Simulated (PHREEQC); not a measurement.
PHREEQC input (ion-association model, phreeqc.dat):

```
SOLUTION 1
  temp 25
  units mg/L
  pH 1.86
  pe 9.4
  Na 1700
  K 0.176
  Ca 438
  Mg 222
  Cl 1420 charge
  S(6) 4840 as SO4
  Mn(2) 1.51
  Pb 62.5
  Fe(3) 12.4
END
```

Output (species under 1e-10 mol/kgw left out):

```
Initial solution 1.

-----------------------------Solution composition------------------------------

	Elements           Molality       Moles

	Ca                1.102e-02   1.102e-02
	Cl                4.675e-02   4.675e-02  Charge balance
	Fe(3)             2.240e-04   2.240e-04
	K                 4.541e-06   4.541e-06
	Mg                9.212e-03   9.212e-03
	Mn(2)             2.773e-05   2.773e-05
	Na                7.460e-02   7.460e-02
	Pb                3.043e-04   3.043e-04
	S(6)              5.083e-02   5.083e-02

----------------------------Description of solution----------------------------

                                       pH  =   1.860
                                       pe  =   9.400
    Specific Conductance (µS/cm,  25°C)  = 14818
                        Density (g/cm³)  =   1.00441
                               Volume (L)  =   1.00460
                        Activity of water  =   0.997
                 Ionic strength (mol/kgw)  =   1.531e-01
                       Mass of water (kg)  =   1.000e+00
                 Total alkalinity (eq/kg)  =  -3.244e-02
                       Temperature (°C)  =  25.00
                  Electrical balance (eq)  =   2.982e-13
 Percent error, 100*(Cat-|An|)/(Cat+|An|)  =   0.00
                               Iterations  =   8
                                  Total H  = 1.110444e+02
                                  Total O  = 5.570952e+01

----------------------------Distribution of species----------------------------

                                               Log       Log       Log    mole V
   Species          Molality    Activity  Molality  Activity     Gamma  cm³/mol

   H+              1.708e-02   1.380e-02    -1.767    -1.860    -0.093      0.00
   H2O             5.551e+01   9.966e-01     1.744    -0.001     0.000     18.07
Ca            1.102e-02
   Ca+2            7.130e-03   2.468e-03    -2.147    -2.608    -0.461    -17.30
   CaSO4           3.465e-03   3.589e-03    -2.460    -2.445     0.015      7.50
   CaHSO4+         4.293e-04   3.257e-04    -3.367    -3.487    -0.120     (0)
Cl            4.675e-02
   Cl-             4.668e-02   3.433e-02    -1.331    -1.464    -0.133     18.41
   PbCl+           5.520e-05   4.187e-05    -4.258    -4.378    -0.120      8.13
   FeCl+2          4.405e-06   1.439e-06    -5.356    -5.842    -0.486     (0)
   PbCl2           2.199e-06   2.278e-06    -5.658    -5.642     0.015     34.97
   MnCl+           1.162e-06   8.785e-07    -5.935    -6.056    -0.121     -2.90
   FeCl2+          2.918e-07   2.206e-07    -6.535    -6.656    -0.121     (0)
   PbCl3-          8.190e-08   6.212e-08    -7.087    -7.207    -0.120     66.29
   MnCl2           1.271e-08   1.316e-08    -7.896    -7.881     0.015     85.89
   PbCl4-2         3.083e-09   1.021e-09    -8.511    -8.991    -0.480    102.70
   FeCl3           7.311e-10   7.574e-10    -9.136    -9.121     0.015     (0)
   MnCl3-          1.647e-10   1.245e-10    -9.783    -9.905    -0.121     44.07
Fe(3)         2.240e-04
   FeSO4+          1.646e-04   1.244e-04    -3.784    -3.905    -0.121     (0)
   Fe(SO4)2-       2.935e-05   2.226e-05    -4.532    -4.652    -0.120     (0)
   FeHSO4+2        1.389e-05   4.600e-06    -4.857    -5.337    -0.480     (0)
   Fe+3            9.443e-06   1.388e-06    -5.025    -5.858    -0.833     (0)
   FeCl+2          4.405e-06   1.439e-06    -5.356    -5.842    -0.486     (0)
   FeOH+2          1.981e-06   6.469e-07    -5.703    -6.189    -0.486     (0)
   FeCl2+          2.918e-07   2.206e-07    -6.535    -6.656    -0.121     (0)
   Fe(OH)2+        2.029e-08   1.547e-08    -7.693    -7.811    -0.118     (0)
   Fe2(OH)2+4      9.375e-10   1.126e-11    -9.028   -10.948    -1.920     (0)
   FeCl3           7.311e-10   7.574e-10    -9.136    -9.121     0.015     (0)
K             4.541e-06
   K+              4.303e-06   3.151e-06    -5.366    -5.502    -0.135      9.30
   KSO4-           2.375e-07   1.810e-07    -6.624    -6.742    -0.118     34.44
Mg            9.212e-03
   Mg+2            5.495e-03   2.009e-03    -2.260    -2.697    -0.437    -21.01
   MgSO4           3.717e-03   3.850e-03    -2.430    -2.414     0.015      5.84
Mn(2)         2.773e-05
   Mn+2            1.773e-05   6.282e-06    -4.751    -5.202    -0.451    -17.78
   MnSO4           8.819e-06   9.135e-06    -5.055    -5.039     0.015     22.54
   MnCl+           1.162e-06   8.785e-07    -5.935    -6.056    -0.121     -2.90
   MnCl2           1.271e-08   1.316e-08    -7.896    -7.881     0.015     85.89
   MnCl3-          1.647e-10   1.245e-10    -9.783    -9.905    -0.121     44.07
Na            7.460e-02
   Na+             7.166e-02   5.457e-02    -1.145    -1.263    -0.118     -1.00
   NaSO4-          2.933e-03   2.236e-03    -2.533    -2.650    -0.118     17.02
Pb            3.043e-04
   PbSO4           1.360e-04   1.409e-04    -3.866    -3.851     0.015     (0)
   Pb+2            9.254e-05   3.064e-05    -4.034    -4.514    -0.480    -14.72
   PbCl+           5.520e-05   4.187e-05    -4.258    -4.378    -0.120      8.13
   Pb(SO4)2-2      1.826e-05   6.047e-06    -4.738    -5.218    -0.480     (0)
   PbCl2           2.199e-06   2.278e-06    -5.658    -5.642     0.015     34.97
   PbCl3-          8.190e-08   6.212e-08    -7.087    -7.207    -0.120     66.29
   PbCl4-2         3.083e-09   1.021e-09    -8.511    -8.991    -0.480    102.70
S(6)          5.083e-02
   SO4-2           2.539e-02   8.178e-03    -1.595    -2.087    -0.492     15.87
   HSO4-           1.447e-02   1.097e-02    -1.840    -1.960    -0.120     40.60
   MgSO4           3.717e-03   3.850e-03    -2.430    -2.414     0.015      5.84
   CaSO4           3.465e-03   3.589e-03    -2.460    -2.445     0.015      7.50
   NaSO4-          2.933e-03   2.236e-03    -2.533    -2.650    -0.118     17.02
   CaHSO4+         4.293e-04   3.257e-04    -3.367    -3.487    -0.120     (0)
   FeSO4+          1.646e-04   1.244e-04    -3.784    -3.905    -0.121     (0)
   PbSO4           1.360e-04   1.409e-04    -3.866    -3.851     0.015     (0)
   Fe(SO4)2-       2.935e-05   2.226e-05    -4.532    -4.652    -0.120     (0)
   Pb(SO4)2-2      1.826e-05   6.047e-06    -4.738    -5.218    -0.480     (0)
   FeHSO4+2        1.389e-05   4.600e-06    -4.857    -5.337    -0.480     (0)
   MnSO4           8.819e-06   9.135e-06    -5.055    -5.039     0.015     22.54
   KSO4-           2.375e-07   1.810e-07    -6.624    -6.742    -0.118     34.44

------------------------------Saturation indices-------------------------------

  Phase               SI** log IAP   log K(298 K,   1 atm)

  Anglesite         1.19     -6.60   -7.79  PbSO4
  Fe(OH)3(a)       -5.17     -0.28    4.89  Fe(OH)3
  Goethite          0.72     -0.28   -1.00  FeOOH
  Gypsum           -0.12     -4.70   -4.58  CaSO4:2H2O
  H2(g)           -22.57    -25.67   -3.10  H2
  H2O(g)           -1.50     -0.00    1.50  H2O
  Halite           -4.30     -2.73    1.57  NaCl
  Hausmannite     -42.96     18.07   61.03  Mn3O4
  Hematite          3.45     -0.56   -4.01  Fe2O3
  Jarosite-K       -6.89    -16.10   -9.21  KFe3(SO4)2(OH)6
  Manganite       -15.56      9.78   25.34  MnOOH
  O2(g)           -38.15    -41.04   -2.89  O2
  Pb(OH)2          -8.95     -0.80    8.15  Pb(OH)2
  Pyrochroite     -16.68     -1.48   15.20  Mn(OH)2
  Pyrolusite      -20.35     21.03   41.38  MnO2:H2O
  Sylvite          -7.87     -6.97    0.90  KCl

**For a gas, SI = log10(fugacity). Fugacity = pressure * phi / 1 atm.
  For ideal gases, phi = 1.
```

No solid was allowed to form. The solution is supersaturated, for example in Anglesite, Hematite (slow to form), so a real one may precipitate; this is no full list. Rows of some solids may be left out of the saturation table.
